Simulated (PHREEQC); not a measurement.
PHREEQC input (ion-association model, phreeqc.dat):

```
SOLUTION 1
  temp 20
  units mol/kgw
  pH 7 charge
  Cl 0.0069
  Al 0.0023
  C(4) 0.00027
  Na 0.00054
  S(6) 0.00066
  Mg 0.00066
END
```

Output (species under 1e-12 mol/kgw left out):

```
Initial solution 1.

-----------------------------Solution composition------------------------------

	Elements           Molality       Moles

	Al                2.300e-03   2.300e-03
	C(4)              2.700e-04   2.700e-04
	Cl                6.900e-03   6.900e-03
	Mg                6.600e-04   6.600e-04
	Na                5.400e-04   5.400e-04
	S(6)              6.600e-04   6.600e-04

----------------------------Description of solution----------------------------

                                       pH  =   4.765      Charge balance
                                       pe  =   4.000
    Specific Conductance (µS/cm,  20°C)  = 740
                        Density (g/cm³)  =   0.99857
                               Volume (L)  =   1.00185
                        Activity of water  =   1.000
                 Ionic strength (mol/kgw)  =   1.320e-02
                       Mass of water (kg)  =   1.000e+00
                 Total alkalinity (eq/kg)  =   5.400e-04
                       Total CO2 (mol/kg)  =   2.700e-04
                       Temperature (°C)  =  20.00
                  Electrical balance (eq)  =  -5.996e-17
 Percent error, 100*(Cat-|An|)/(Cat+|An|)  =  -0.00
                               Iterations  =  10
                                  Total H  = 1.110130e+02
                                  Total O  = 5.550996e+01

----------------------------Distribution of species----------------------------

                                               Log       Log       Log    mole V
   Species          Molality    Activity  Molality  Activity     Gamma  cm³/mol

   H+              1.898e-05   1.717e-05    -4.722    -4.765    -0.043      0.00
   OH-             4.486e-10   3.986e-10    -9.348    -9.399    -0.051     -4.24
   H2O             5.551e+01   9.998e-01     1.744    -0.000     0.000     18.05
Al            2.300e-03
   Al+3            1.471e-03   5.982e-04    -2.832    -3.223    -0.391    -41.47
   AlOH+2          3.886e-04   2.491e-04    -3.411    -3.604    -0.193    -27.34
   AlSO4+          3.573e-04   3.186e-04    -3.447    -3.497    -0.050     (0)
   Al(OH)2+        8.103e-05   7.250e-05    -4.091    -4.140    -0.048     (0)
   Al(SO4)2-       1.985e-06   1.771e-06    -5.702    -5.752    -0.050     (0)
   Al(OH)3         4.239e-07   4.252e-07    -6.373    -6.371     0.001     (0)
   Al(OH)4-        4.923e-08   4.390e-08    -7.308    -7.357    -0.050     (0)
   AlHSO4+2        7.389e-10   4.657e-10    -9.131    -9.332    -0.200     (0)
C(4)          2.700e-04
   CO2             2.628e-04   2.636e-04    -3.580    -3.579     0.001     34.19
   HCO3-           7.121e-06   6.372e-06    -5.147    -5.196    -0.048     24.38
   MgHCO3+         3.419e-08   3.043e-08    -7.466    -7.517    -0.051      5.39
   NaHCO3          1.771e-09   1.776e-09    -8.752    -8.750     0.001      1.80
   (CO2)2          1.073e-09   1.076e-09    -8.969    -8.968     0.001     68.37
   CO3-2           2.438e-11   1.563e-11   -10.613   -10.806    -0.193     -5.43
   MgCO3           5.732e-12   5.749e-12   -11.242   -11.240     0.001    -17.08
Cl            6.900e-03
   Cl-             6.900e-03   6.137e-03    -2.161    -2.212    -0.051     17.98
Mg            6.600e-04
   Mg+2            6.446e-04   4.163e-04    -3.191    -3.381    -0.190    -21.40
   MgSO4           1.535e-05   1.540e-05    -4.814    -4.812     0.001      5.63
   MgHCO3+         3.419e-08   3.043e-08    -7.466    -7.517    -0.051      5.39
   MgOH+           6.191e-11   5.560e-11   -10.208   -10.255    -0.047     (0)
   MgCO3           5.732e-12   5.749e-12   -11.242   -11.240     0.001    -17.08
Na            5.400e-04
   Na+             5.395e-04   4.816e-04    -3.268    -3.317    -0.049     -1.64
   NaSO4-          4.700e-07   4.205e-07    -6.328    -6.376    -0.048     14.58
   NaHCO3          1.771e-09   1.776e-09    -8.752    -8.750     0.001      1.80
S(6)          6.600e-04
   AlSO4+          3.573e-04   3.186e-04    -3.447    -3.497    -0.050     (0)
   SO4-2           2.826e-04   1.799e-04    -3.549    -3.745    -0.196     14.10
   MgSO4           1.535e-05   1.540e-05    -4.814    -4.812     0.001      5.63
   Al(SO4)2-       1.985e-06   1.771e-06    -5.702    -5.752    -0.050     (0)
   NaSO4-          4.700e-07   4.205e-07    -6.328    -6.376    -0.048     14.58
   HSO4-           3.029e-07   2.699e-07    -6.519    -6.569    -0.050     39.98
   AlHSO4+2        7.389e-10   4.657e-10    -9.131    -9.332    -0.200     (0)

------------------------------Saturation indices-------------------------------

  Phase               SI** log IAP   log K(293 K,   1 atm)

  Al(OH)3(a)       -0.06     11.07   11.13  Al(OH)3
  CO2(g)           -2.17     -3.58   -1.41  CO2
  Gibbsite          2.68     11.07    8.40  Al(OH)3
  H2(g)           -17.57    -20.66   -3.09  H2
  H2O(g)           -1.63     -0.00    1.63  H2O
  Halite           -7.10     -5.53    1.57  NaCl
  O2(g)           -49.85    -52.70   -2.85  O2

**For a gas, SI = log10(fugacity). Fugacity = pressure * phi / 1 atm.
  For ideal gases, phi = 1.
```

Precipitation was switched off in this run. Saturation is exceeded, for instance for Gibbsite (slow to form); the values hold only as long as no solid forms. Rows of some solids may be left out of the saturation table. The pe isn't typed and stays at its default of 4, so the indices of metals, sulfur and redox gases mean little. The printed conductance leaves out ions that have no diffusion coefficient in the database.
